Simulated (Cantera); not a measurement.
A Cantera script and what it prints.

```python
import numpy as np
import cantera as ct

gas_names = """
    C CN CO CO2 C2 CCN CNC C2N2 C2O C3 C3O2 C4 C4N2 C5 N NCO NO NO2 NO3 N2 N2O O O2 O3 Si SiC SiC2 SiN
    SiO SiO2 Si2 Si2C Si2N Si3
""".split()
cond_names = """
    C(gr) Si(cr) Si(L) SiC(b) SiO2(Lqz) SiO2(hqz) SiO2(L) Si2N2O(s) Si3N4(a)
""".split()


# ... load() reads the species with a 1 bar reference pressure and builds the phases ...
atoms = {
    'SiC': {'Si': 1, 'C': 1},
    'CO2': {'C': 1, 'O': 2},
    'N2': {'N': 2},
}
top_T = {'C(gr)': 4500, 'SiC(b)': 3050, 'Si2N2O(s)': 2100, 'Si3N4(a)': 2400}  # K; cautious upper limits of use, not melting points


# ... equilibrate(T, P, feed) seeds the gas with the atoms and calls Mixture.equilibrate('TP', solver="vcs", rtol=1e-11, max_steps=5000) ...
results = []
feed = {'SiC': 1, 'CO2': 0.015, 'N2': 320}  # mol
T = 1300  # K
for P in [0.1, 1, 10, 100, 1000, 10000, 100000, 1000000]:
    mix = equilibrate(T, P, feed)
    results.append((T, P, feed, dict(zip(mix.species_names, mix.species_moles))))
    x = sorted(zip(gas.X, gas.species_names), reverse=True)
    print(f"T = {T:g} K  P = {P:g} Pa  gas = {mix.phase_moles(0):.4g} mol")
    print("   x: " + "  ".join(f"{s} {v:.3e}" for v, s in x if v > 1e-05))
    print("   condensed (mol): " + ("  ".join(f"{mix.phase(i).name} {mix.phase_moles(i):.4g}"
          for i in range(1, mix.n_phases) if mix.phase_moles(i) > 1e-12) or "none"))
```

Result:

```
T = 1300 K  P = 0.1 Pa  gas = 320 mol
   x: N2 9.999e-01  CO 7.162e-05  SiO 2.212e-05
   condensed (mol): SiC(b) 0.9921
T = 1300 K  P = 1 Pa  gas = 320 mol
   x: N2 9.999e-01  CO 7.044e-05  SiO 2.330e-05
   condensed (mol): SiC(b) 0.9925
T = 1300 K  P = 10 Pa  gas = 320 mol
   x: N2 9.999e-01  CO 7.633e-05
   condensed (mol): SiC(b) 0.9906  Si2N2O(s) 0.003852
T = 1300 K  P = 100 Pa  gas = 320 mol
   x: N2 9.999e-01  CO 7.804e-05
   condensed (mol): SiC(b) 0.99  Si2N2O(s) 0.004946
T = 1300 K  P = 1000 Pa  gas = 319.4 mol
   x: N2 1.000e+00  CO 3.367e-05
   condensed (mol): C(gr) 1.004  Si2N2O(s) 0.01925  Si3N4(a) 0.3205
T = 1300 K  P = 10000 Pa  gas = 319.3 mol
   x: N2 1.000e+00
   condensed (mol): C(gr) 1.013  Si2N2O(s) 0.02768  Si3N4(a) 0.3149
T = 1300 K  P = 100000 Pa  gas = 319.3 mol
   x: N2 1.000e+00
   condensed (mol): C(gr) 1.015  Si2N2O(s) 0.0295  Si3N4(a) 0.3137
T = 1300 K  P = 1e+06 Pa  gas = 319.3 mol
   x: N2 1.000e+00
   condensed (mol): C(gr) 1.015  Si2N2O(s) 0.02989  Si3N4(a) 0.3134
```

Equilibrium computed with Cantera from the NASA thermochemical tables; the gas is ideal and each condensed phase is pure. N2 is the only nitrogen source here; it is nearly inert below about 1500 K, so the nitride shown seldom forms there in practice. Mutual solubility and eutectic melting of coexisting phases are not modelled.
